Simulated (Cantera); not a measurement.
Standard-state values (1 bar) from the NASA 1993 polynomials, evaluated with Cantera. Values are per mole of reaction as written; species without (g) are pure solids or liquids, kept so even where they would boil at 1 bar.

OH(g) + Cs = CsOH

| T (K) | ΔH° (kJ) | ΔS° (J/K) | ΔG° (kJ) | log10 K | condensed phases |
|---|---|---|---|---|---|
| 300 | ___ | ___ | ___ | ___ | Cs(s), CsOH(s) |
| 423 | -455.6 | -170.6 | -383.5 | 47.35 | Cs(l), CsOH(s) |
| 523 | -447.6 | -154.1 | -367.0 | 36.65 | Cs(l), CsOH(s) |
| 623 | ___ | ___ | ___ | ___ | Cs(l), CsOH(l) |
| 723 | -438.5 | -139.0 | -338.0 | 24.42 | Cs(l), CsOH(l) |
| 823 | -436.2 | -136.1 | -324.2 | 20.58 | Cs(l), CsOH(l) |
| 923 | -434.0 | -133.5 | -310.7 | 17.59 | Cs(l), CsOH(l) |
| 1023 | ___ | ___ | ___ | ___ | Cs(l), CsOH(l) |
| 1123 | -429.9 | -129.5 | -284.5 | 13.23 | Cs(l), CsOH(l) |

Question: Fill in the missing entries.

Answer: 
- 300, ΔH° (kJ): -456.1
- 300, ΔS° (J/K): -170.2
- 300, ΔG° (kJ): -405.0
- 300, log10 K: 70.52
- 623, ΔH° (kJ): -440.7
- 623, ΔS° (J/K): -142.3
- 623, ΔG° (kJ): -352.0
- 623, log10 K: 29.51
- 1023, ΔH° (kJ): -431.8
- 1023, ΔS° (J/K): -131.3
- 1023, ΔG° (kJ): -297.5
- 1023, log10 K: 15.19
